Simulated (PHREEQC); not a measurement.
0.43 g of hydrous ferric oxide (600 m²/g; 0.2 weak and 0.005 strong sites per Fe, Dzombak-Morel constants, diffuse double layer) in 1 kg of water with 0.3 mol/kgw of an inert sodium salt and 0.052 mmol/kgw ZnSO4 and 0.0055 mmol/kgw CaCl2, at 25 °C; the pH is set by adding NaOH or the inert anion's acid. Oxygen alone is held at its pressure in air (log pO2 = -0.68). The system is closed to CO2. No solid was allowed to form.

Base run: PHREEQC, ion-association model, wateq4f.dat. Each further column changes one thing. The table gives Zn sorbed (%).

```tsv
pH	base	no electrostatic term (-no_edl)	background salt from 0.3 to 0.03 mol/kgw	oxide from 0.43 to 2.1 g/kgw	0.0016 mol/kgw CdCl2 added
3	0.0	0.0	0.0	0.0	0.0
4.5	0.3	0.4	0.4	1.5	0.3
5.5	13.8	18.7	15.5	45.9	4.6
7	86.3	94.7	88.6	99.6	59.0
8.5	99.9	99.9	100.0	100.0	76.7
9.5	100.0	98.9	100.0	100.0	15.3
11	99.3	32.6	99.9	100.0	0.2
```

The oxide is taken as insoluble; below pH 4 it would dissolve. In at least one series the solution becomes supersaturated in solids that the run did not let form, among them Zn(OH)2-e.
